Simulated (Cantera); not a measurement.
What does this Cantera script print?

```python
import numpy as np
import cantera as ct

gas_names = """
    AL ALH ALN ALO ALOH ALO2 ALO2H AL2 AL2O AL2O2 H HALO HNO HNO2 HNO3 HO2 H2 H2O H2O2 N NH NH2 NH3
    NH2OH NO NO2 NO3 N2 N2H2 N2H4 N2O O OH O2 O3
""".split()
cond_names = """
    AL(cr) AL(L) ALN(s) AL2O3(a) AL2O3(L) H2O(s) H2O(L)
""".split()


# ... load() reads the species with a 1 bar reference pressure and builds the phases ...
atoms = {
    'AlN': {'AL': 1, 'N': 1},
    'H2O': {'H': 2, 'O': 1},
    'N2': {'N': 2},
}
top_T = {'ALN(s)': 2750}  # K; cautious upper limits of use, not melting points


# ... equilibrate(T, P, feed) seeds the gas with the atoms and calls Mixture.equilibrate('TP', solver="vcs", rtol=1e-11, max_steps=5000) ...
results = []
feed = {'AlN': 1, 'H2O': 0.12, 'N2': 8.2}  # mol
for P in [1, 4.2, 18, 75, 320, 1300, 5600, 24000, 100000]:
    for T in [848, 948, 1048, 1148, 1248, 1348, 1448, 1548, 1648, 1748, 1848, 1948]:
        mix = equilibrate(T, P, feed)
        results.append((T, P, feed, dict(zip(mix.species_names, mix.species_moles))))

for T, P, feed, n in results:
    print(f"{T:7g} {P:10.4g}  " + (" + ".join(c for c in cond_names if n.get(c, 0) > 1e-12) or "gas only"))
```

Output:

```
    848          1  ALN(s) + AL2O3(a)
    948          1  ALN(s) + AL2O3(a)
   1048          1  ALN(s) + AL2O3(a)
   1148          1  ALN(s) + AL2O3(a)
   1248          1  ALN(s) + AL2O3(a)
   1348          1  ALN(s) + AL2O3(a)
   1448          1  ALN(s) + AL2O3(a)
   1548          1  ALN(s) + AL2O3(a)
   1648          1  gas only
   1748          1  gas only
   1848          1  AL2O3(a)
   1948          1  AL2O3(a)
    848        4.2  ALN(s) + AL2O3(a)
    948        4.2  ALN(s) + AL2O3(a)
   1048        4.2  ALN(s) + AL2O3(a)
   1148        4.2  ALN(s) + AL2O3(a)
   1248        4.2  ALN(s) + AL2O3(a)
   1348        4.2  ALN(s) + AL2O3(a)
   1448        4.2  ALN(s) + AL2O3(a)
   1548        4.2  ALN(s) + AL2O3(a)
   1648        4.2  ALN(s) + AL2O3(a)
   1748        4.2  gas only
   1848        4.2  gas only
   1948        4.2  gas only
    848         18  ALN(s) + AL2O3(a)
    948         18  ALN(s) + AL2O3(a)
   1048         18  ALN(s) + AL2O3(a)
   1148         18  ALN(s) + AL2O3(a)
   1248         18  ALN(s) + AL2O3(a)
   1348         18  ALN(s) + AL2O3(a)
   1448         18  ALN(s) + AL2O3(a)
   1548         18  ALN(s) + AL2O3(a)
   1648         18  ALN(s) + AL2O3(a)
   1748         18  ALN(s)
   1848         18  gas only
   1948         18  gas only
    848         75  ALN(s) + AL2O3(a)
    948         75  ALN(s) + AL2O3(a)
   1048         75  ALN(s) + AL2O3(a)
   1148         75  ALN(s) + AL2O3(a)
   1248         75  ALN(s) + AL2O3(a)
   1348         75  ALN(s) + AL2O3(a)
   1448         75  ALN(s) + AL2O3(a)
   1548         75  ALN(s) + AL2O3(a)
   1648         75  ALN(s) + AL2O3(a)
   1748         75  ALN(s) + AL2O3(a)
   1848         75  ALN(s)
   1948         75  gas only
    848        320  ALN(s) + AL2O3(a)
    948        320  ALN(s) + AL2O3(a)
   1048        320  ALN(s) + AL2O3(a)
   1148        320  ALN(s) + AL2O3(a)
   1248        320  ALN(s) + AL2O3(a)
   1348        320  ALN(s) + AL2O3(a)
   1448        320  ALN(s) + AL2O3(a)
   1548        320  ALN(s) + AL2O3(a)
   1648        320  ALN(s) + AL2O3(a)
   1748        320  ALN(s) + AL2O3(a)
   1848        320  ALN(s) + AL2O3(a)
   1948        320  ALN(s)
    848       1300  ALN(s) + AL2O3(a)
    948       1300  ALN(s) + AL2O3(a)
   1048       1300  ALN(s) + AL2O3(a)
   1148       1300  ALN(s) + AL2O3(a)
   1248       1300  ALN(s) + AL2O3(a)
   1348       1300  ALN(s) + AL2O3(a)
   1448       1300  ALN(s) + AL2O3(a)
   1548       1300  ALN(s) + AL2O3(a)
   1648       1300  ALN(s) + AL2O3(a)
   1748       1300  ALN(s) + AL2O3(a)
   1848       1300  ALN(s) + AL2O3(a)
   1948       1300  ALN(s) + AL2O3(a)
    848       5600  ALN(s) + AL2O3(a)
    948       5600  ALN(s) + AL2O3(a)
   1048       5600  ALN(s) + AL2O3(a)
   1148       5600  ALN(s) + AL2O3(a)
   1248       5600  ALN(s) + AL2O3(a)
   1348       5600  ALN(s) + AL2O3(a)
   1448       5600  ALN(s) + AL2O3(a)
   1548       5600  ALN(s) + AL2O3(a)
   1648       5600  ALN(s) + AL2O3(a)
   1748       5600  ALN(s) + AL2O3(a)
   1848       5600  ALN(s) + AL2O3(a)
   1948       5600  ALN(s) + AL2O3(a)
    848    2.4e+04  ALN(s) + AL2O3(a)
    948    2.4e+04  ALN(s) + AL2O3(a)
   1048    2.4e+04  ALN(s) + AL2O3(a)
   1148    2.4e+04  ALN(s) + AL2O3(a)
   1248    2.4e+04  ALN(s) + AL2O3(a)
   1348    2.4e+04  ALN(s) + AL2O3(a)
   1448    2.4e+04  ALN(s) + AL2O3(a)
   1548    2.4e+04  ALN(s) + AL2O3(a)
   1648    2.4e+04  ALN(s) + AL2O3(a)
   1748    2.4e+04  ALN(s) + AL2O3(a)
   1848    2.4e+04  ALN(s) + AL2O3(a)
   1948    2.4e+04  ALN(s) + AL2O3(a)
    848      1e+05  ALN(s) + AL2O3(a)
    948      1e+05  ALN(s) + AL2O3(a)
   1048      1e+05  ALN(s) + AL2O3(a)
   1148      1e+05  ALN(s) + AL2O3(a)
   1248      1e+05  ALN(s) + AL2O3(a)
   1348      1e+05  ALN(s) + AL2O3(a)
   1448      1e+05  ALN(s) + AL2O3(a)
   1548      1e+05  ALN(s) + AL2O3(a)
   1648      1e+05  ALN(s) + AL2O3(a)
   1748      1e+05  ALN(s) + AL2O3(a)
   1848      1e+05  ALN(s) + AL2O3(a)
   1948      1e+05  ALN(s) + AL2O3(a)
```

These are equilibrium values from Cantera (NASA tables, ideal gas, pure condensed phases), not measurements of a reactor. Mutual solubility and eutectic melting of coexisting phases are not modelled. Condensed phases not in the tables: aluminium oxynitride. Gases not in the tables: Al(OH)3.
